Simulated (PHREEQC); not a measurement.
Part of a PHREEQC output (ion-association model, wateq4f.dat) (species under 1e-09 mol/kgw left out):

```
Initial solution 1.

-----------------------------Solution composition------------------------------

	Elements           Molality       Moles

	Ag                1.300e-02   1.300e-02
	F                 1.300e-02   1.300e-02

----------------------------Description of solution----------------------------

                                       pH  =   7.477      Charge balance
                                       pe  =   4.000
                        Activity of water  =   1.000
                 Ionic strength (mol/kgw)  =   1.269e-02
                       Mass of water (kg)  =   1.000e+00
                 Total alkalinity (eq/kg)  =  -2.391e-18
                       Temperature (°C)  =  21.00
                  Electrical balance (eq)  =  -9.292e-17
 Percent error, 100*(Cat-|An|)/(Cat+|An|)  =  -0.00
                               Iterations  =   4
                                  Total H  = 1.110124e+02
                                  Total O  = 5.550622e+01

----------------------------Distribution of species----------------------------

                                               Log       Log       Log    mole V
   Species          Molality    Activity  Molality  Activity     Gamma  cm³/mol

   OH-             2.475e-07   2.203e-07    -6.606    -6.657    -0.051     (0)
   H+              3.680e-08   3.335e-08    -7.434    -7.477    -0.043      0.00
   H2O             5.551e+01   9.996e-01     1.744    -0.000     0.000     18.05
Ag            1.300e-02
   Ag+             1.269e-02   1.132e-02    -1.897    -1.946    -0.049     (0)
   AgF             3.118e-04   3.127e-04    -3.506    -3.505     0.001     (0)
   AgOH            3.385e-07   3.394e-07    -6.470    -6.469     0.001     (0)
F             1.300e-02
   F-              1.269e-02   1.129e-02    -1.897    -1.947    -0.051     (0)
   AgF             3.118e-04   3.127e-04    -3.506    -3.505     0.001     (0)
   HF              5.244e-07   5.259e-07    -6.280    -6.279     0.001     (0)
   HF2-            2.477e-08   2.205e-08    -7.606    -7.657    -0.051     (0)

------------------------------Saturation indices-------------------------------

  Phase               SI** log IAP   log K(294 K,   1 atm)

  Ag2O             -1.62     11.06   12.68  Ag2O
  AgF:4H2O         -4.40     -3.89    0.51  AgF:4H2O
  AgMetal           7.82     -5.95  -13.76  Ag
  H2(g)           -22.95    -26.09   -3.13  H2
  H2O(g)           -1.62     -0.00    1.61  H2O
  O2(g)           -38.65    -41.52   -2.86  O2

**For a gas, SI = log10(fugacity). Fugacity = pressure * phi / 1 atm.
  For ideal gases, phi = 1.
```

### Question
What share of the Ag does its main species hold, and what mean charge does dissolved Ag carry?

### Answer
Ag+ holds 98 % of the Ag; over all its species the charge per Ag is 0.98.

No solid was allowed to form. Rows of some solids may be left out of the saturation table. The pe isn't typed and stays at its default of 4, so the indices of metals, sulfur and redox gases mean little.
